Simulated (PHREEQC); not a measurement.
PHREEQC input (ion-association model, phreeqc.dat):

```
SOLUTION 1
  temp 45
  units mol/kgw
  pH 7 charge
  Cl 0.028
  Mg 0.083
  C(4) 0.0018
  S(6) 0.069
END
```

Output (species under 1e-12 mol/kgw left out):

```
Initial solution 1.

-----------------------------Solution composition------------------------------

	Elements           Molality       Moles

	C(4)              1.800e-03   1.800e-03
	Cl                2.800e-02   2.800e-02
	Mg                8.300e-02   8.300e-02
	S(6)              6.900e-02   6.900e-02

----------------------------Description of solution----------------------------

                                       pH  =   4.653      Charge balance
                                       pe  =   4.000
    Specific Conductance (µS/cm,  45°C)  = 10709
                        Density (g/cm³)  =   0.99938
                               Volume (L)  =   1.01034
                        Activity of water  =   0.998
                 Ionic strength (mol/kgw)  =   1.460e-01
                       Mass of water (kg)  =   1.000e+00
                 Total alkalinity (eq/kg)  =   7.691e-14
                       Total CO2 (mol/kg)  =   1.800e-03
                       Temperature (°C)  =  45.00
                  Electrical balance (eq)  =   7.452e-12
 Percent error, 100*(Cat-|An|)/(Cat+|An|)  =   0.00
                               Iterations  =   7
                                  Total H  = 1.110126e+02
                                  Total O  = 5.578588e+01

----------------------------Distribution of species----------------------------

                                               Log       Log       Log    mole V
   Species          Molality    Activity  Molality  Activity     Gamma  cm³/mol

   H+              2.763e-05   2.223e-05    -4.559    -4.653    -0.094      0.00
   OH-             2.500e-09   1.811e-09    -8.602    -8.742    -0.140     -3.22
   H2O             5.551e+01   9.976e-01     1.744    -0.001     0.000     18.19
C(4)          1.800e-03
   CO2             1.735e-03   1.794e-03    -2.761    -2.746     0.015     35.41
   HCO3-           5.451e-05   4.135e-05    -4.264    -4.384    -0.120     26.28
   MgHCO3+         1.068e-05   7.840e-06    -4.972    -5.106    -0.134      6.07
   (CO2)2          1.029e-07   1.064e-07    -6.987    -6.973     0.015     70.81
   MgCO3           2.123e-09   2.195e-09    -8.673    -8.659     0.015    -17.10
   CO3-2           3.580e-10   1.185e-10    -9.446    -9.926    -0.480     -3.51
Cl            2.800e-02
   Cl-             2.800e-02   2.047e-02    -1.553    -1.689    -0.136     18.66
Mg            8.300e-02
   MgSO4           4.299e-02   4.446e-02    -1.367    -1.352     0.015      6.42
   Mg+2            4.000e-02   1.428e-02    -1.398    -1.845    -0.447    -21.63
   MgHCO3+         1.068e-05   7.840e-06    -4.972    -5.106    -0.134      6.07
   MgOH+           1.632e-08   1.264e-08    -7.787    -7.898    -0.111     (0)
   MgCO3           2.123e-09   2.195e-09    -8.673    -8.659     0.015    -17.10
S(6)          6.900e-02
   MgSO4           4.299e-02   4.446e-02    -1.367    -1.352     0.015      6.42
   SO4-2           2.597e-02   8.196e-03    -1.585    -2.086    -0.501     17.56
   HSO4-           3.759e-05   2.831e-05    -4.425    -4.548    -0.123     41.53

------------------------------Saturation indices-------------------------------

  Phase               SI** log IAP   log K(318 K,   1 atm)

  CO2(g)           -1.08     -2.75   -1.67  CO2
  H2(g)           -17.40    -20.54   -3.13  H2
  H2O(g)           -1.03     -0.00    1.03  H2O
  O2(g)           -42.25    -45.26   -3.01  O2

**For a gas, SI = log10(fugacity). Fugacity = pressure * phi / 1 atm.
  For ideal gases, phi = 1.
```

This is a speciation only: nothing precipitates in the calculation. Away from 25 °C the constants follow the database's enthalpies or fits; those with neither stay at their 25 °C values. Rows of some solids may be left out of the saturation table. The pe isn't typed and stays at its default of 4, so the indices of metals, sulfur and redox gases mean little. Solids whose constants lack an enthalpy keep their 25 °C log K in the table.
